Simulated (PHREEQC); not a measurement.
Part of a PHREEQC output (ion-association model, wateq4f.dat) (species under 1e-09 mol/kgw left out):

```
Initial solution 1.

-----------------------------Solution composition------------------------------

	Elements           Molality       Moles

	K                 4.500e-02   4.500e-02
	P                 1.500e-02   1.500e-02

----------------------------Description of solution----------------------------

                                       pH  =  12.067      Charge balance
                                       pe  =   4.000
                        Activity of water  =   0.999
                 Ionic strength (mol/kgw)  =   7.615e-02
                       Mass of water (kg)  =   1.000e+00
                 Total alkalinity (eq/kg)  =   3.000e-02
                       Temperature (°C)  =  15.00
                  Electrical balance (eq)  =  -5.807e-11
 Percent error, 100*(Cat-|An|)/(Cat+|An|)  =  -0.00
                               Iterations  =  11
                                  Total H  = 1.110258e+02
                                  Total O  = 5.557291e+01

----------------------------Distribution of species----------------------------

                                               Log       Log       Log    mole V
   Species          Molality    Activity  Molality  Activity     Gamma  cm³/mol

   OH-             6.697e-03   5.256e-03    -2.174    -2.279    -0.105     (0)
   H2O             5.551e+01   9.989e-01     1.744    -0.000     0.000     18.03
K             4.500e-02
   K+              4.477e-02   3.523e-02    -1.349    -1.453    -0.104     (0)
   KHPO4-          2.286e-04   1.845e-04    -3.641    -3.734    -0.093     (0)
P             1.500e-02
   PO4-3           8.303e-03   1.150e-03    -2.081    -2.939    -0.859     (0)
   HPO4-2          6.468e-03   2.686e-03    -2.189    -2.571    -0.382     (0)
   KHPO4-          2.286e-04   1.845e-04    -3.641    -3.734    -0.093     (0)
   H2PO4-          4.867e-08   3.928e-08    -7.313    -7.406    -0.093     (0)

------------------------------Saturation indices-------------------------------

  Phase               SI** log IAP   log K(288 K,   1 atm)

  H2(g)           -32.13    -35.24   -3.11  H2
  H2O(g)           -1.78     -0.00    1.78  H2O
  O2(g)           -22.43    -25.24   -2.81  O2

**For a gas, SI = log10(fugacity). Fugacity = pressure * phi / 1 atm.
  For ideal gases, phi = 1.
```

### Question
What share of the P does its main species hold, and what mean charge does dissolved P carry?

### Answer
PO4-3 holds 55 % of the P; over all its species the charge per P is -2.54.

This is a speciation only: nothing precipitates in the calculation. Complexes and solids missing from the database can't appear. H3PO4, which wateq4f.dat lacks, is added to it with the constant of phreeqc.dat. Rows of some solids may be left out of the saturation table. The pe isn't typed and stays at its default of 4, so the indices of metals, sulfur and redox gases mean little. Solids whose constants lack an enthalpy keep their 25 °C log K in the table.
